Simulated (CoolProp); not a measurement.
A single-stage vapour-compression cycle with the fluid: evaporating at 300.15 K (dew point), condensing at 324.15 K (bubble point), superheat 8 K, subcooling 0 K, compressor efficiency 0.85, no pressure losses. The same conditions are run with several fluids, on thermodynamics alone (safety and materials aside).

Model: reference Helmholtz-energy equation of state of each fluid (R115: Lemmon 2016; chlorine: Thol 2021; neopentane: Lemmon 2006; CF3OCH3 (HFE-143m): Akasaka 2012; R404A: Lemmon 2003; acetone: Lemmon 2006), in CoolProp. Blends and air are pseudo-pure fits.

Rank R115, chlorine, neopentane, CF3OCH3 (HFE-143m), R404A, acetone by cooling COP, highest first.

acetone (9.94), neopentane (9.47), chlorine (9.35), CF3OCH3 (HFE-143m) (9.05), R115 (8.13), R404A (7.79)

```
fluid               pressure ratio  discharge temperature (K)  refrigerating effect (kJ/kg)  volumetric capacity (kJ/m³)
------------------  --------------  -------------------------  ----------------------------  ---------------------------
R115                          1.78                      330.4                          71.5                         5060
chlorine                      1.81                      363.6                           227                         5710
neopentane                    2.00                      326.8                           258                         1420
CF3OCH3 (HFE-143m)            1.89                      333.8                           148                         4110
R404A                         1.81                      336.7                           107                         6940
acetone                       2.54                      346.0                           491                          381
```
